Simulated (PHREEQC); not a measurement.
0.16 mol of Quartz (SiO2) reacts with 1 kg of water at 60 °C by the database's rate law, with 4 m² per mol, salt factor 1. Oxygen alone is held at its pressure in air (log pO2 = -0.68). CO2 from the air is kept out. Precipitation was switched off in this run.

Base run: PHREEQC, ion-association model, phreeqc.dat. Each further column changes one thing. The table gives dissolved Si (mol/kgw).

| time (s) | base | surface area ten times larger | temperature from 60 to 75 °C |
|---|---|---|---|
| 50000 | 2.95e-8 | 2.94e-7 | [?] |
| 126000 | 7.42e-8 | 7.41e-7 | [?] |
| 500000 | 2.94e-7 | 2.93e-6 | [?] |
| 1990000 | 1.17e-6 | 1.15e-5 | [?] |
| 5000000 | 2.93e-6 | 2.81e-5 | 1.18e-5 |
| 1.26e7 | 7.33e-6 | [?] | [?] |
| 5.00e7 | 2.81e-5 | 0.000188 | [?] |

Question: Complete the blanks.

Answer: 
- 50000, temperature from 60 to 75 °C: 1.19e-7
- 126000, temperature from 60 to 75 °C: 3.01e-7
- 500000, temperature from 60 to 75 °C: 1.19e-6
- 1990000, temperature from 60 to 75 °C: 4.73e-6
- 1.26e7, surface area ten times larger: 6.58e-5
- 1.26e7, temperature from 60 to 75 °C: 2.91e-5
- 5.00e7, temperature from 60 to 75 °C: 0.000105

Away from 25 °C the constants follow the database's enthalpies or fits; those with neither stay at their 25 °C values.
